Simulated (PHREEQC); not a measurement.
NaOH is added in steps, without added water, to 1 kg of water holding 1.1 mmol/kgw HCl and 0.08 mmol/kgw AlCl3, at 75 °C. Oxygen is held at 0.21 atm. The system is closed to CO2. Only these solids could form: Boehmite, Halite.

Base run: PHREEQC, ion-association model, wateq4f.dat. Each further column changes one thing. The table gives pH.

```tsv
NaOH added (mol)	base	HCl left out	AlCl3 replaced by PbCl2 at the same molality	0.00013 mol/kgw CO2 added	no solid may form
0	2.97	(withheld)	(withheld)	2.97	2.97
0.00015	3.04	(withheld)	3.04	3.04	3.04
0.0003	3.11	(withheld)	3.12	3.11	3.11
0.000525	3.24	(withheld)	3.26	3.24	3.24
0.000675	3.36	9.25	3.39	3.36	3.36
0.000825	3.43	9.40	3.58	3.43	3.51
0.000975	3.54	9.51	3.92	3.54	3.72
0.001125	3.73	9.60	7.12	3.73	4.06
0.001275	4.22	9.67	8.42	4.21	5.02
0.0015	8.59	9.76	(withheld)	7.88	8.59
0.00165	9.05	9.81	9.28	8.66	9.05
0.0018	9.27	9.86	9.42	9.06	9.27
```

Problem. Some entries are withheld; supply them.

Solution. 
- 0, HCl left out: 3.68
- 0, AlCl3 replaced by PbCl2 at the same molality: 2.98
- 0.00015, HCl left out: 4.07
- 0.0003, HCl left out: 8.16
- 0.000525, HCl left out: 9.01
- 0.0015, AlCl3 replaced by PbCl2 at the same molality: 9.07

At this temperature some constants are extrapolated from 25 °C, and those without enthalpy data are left unchanged. In at least one series the solution becomes supersaturated in solids that the run did not let form, among them Boehmite. Solids allowed in the column 'AlCl3 replaced by PbCl2 at the same molality': Litharge, Cotunnite, Laurionite, Halite. Solids allowed in the column '0.00013 mol/kgw CO2 added': Boehmite, Halite, Nahcolite, Natron.
